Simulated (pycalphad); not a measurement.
# Phase fractions of Al-1.531Si-3.491C (wt.%)

CALPHAD calculation (pycalphad, COST 507 light-alloy database (1999)), 1 atm. These are 1990s assessments: newer ones move some temperatures and phases. Phase fractions are per mole of atoms. Kinetics are ignored, which matters at the lower temperatures.

```
T (K)  liquid  AL4C3  AL8SIC7    fcc  AL4SIC4  diamond (Si)
-----  ------  -----  -------  -----  -------  ------------
1850    0.835  0.165        -      -        -             -
1800    0.831  0.169        -      -        -             -
1750    0.829  0.171        -      -        -             -
1700    0.827  0.173        -      -        -             -
1650    0.826  0.174        -      -        -             -
1600    0.825  0.175        -      -        -             -
1550    0.825  0.175        -      -        -             -
1500    0.825  0.175        -      -        -             -
1450    0.825  0.175        -      -        -             -
1400    0.825  0.175        -      -        -             -
1350    0.825  0.175        -      -        -             -
1300    0.825  0.175        -      -        -             -
1250    0.825  0.175        -      -        -             -
1200    0.825  0.175        -      -        -             -
1150    0.825  0.175        -      -        -             -
1100    0.825  0.175        -      -        -             -
1050    0.825  0.175        -      -        -             -
1000    0.825  0.144    0.030      -        -             -
950     0.826  0.091    0.083      -        -             -
900         -      -    0.172  0.828        -             -
850         -      -    0.172  0.828        -             -
800         -      -    0.172  0.828        -             -
750         -      -    0.172  0.828        -             -
700         -      -    0.162  0.828    0.010             -
650         -      -    0.172  0.826        -         0.002
600         -      -    0.172  0.825        -         0.003
550         -      -    0.172  0.825        -         0.003
500         -      -    0.172  0.825        -         0.003
```

Database names, with the compositions (at.%) that they take in these runs: AL4C3: Al 57 C 43; AL8SIC7: Al 50 C 44 Si 6; AL4SIC4: Al 44 C 44 Si 11.
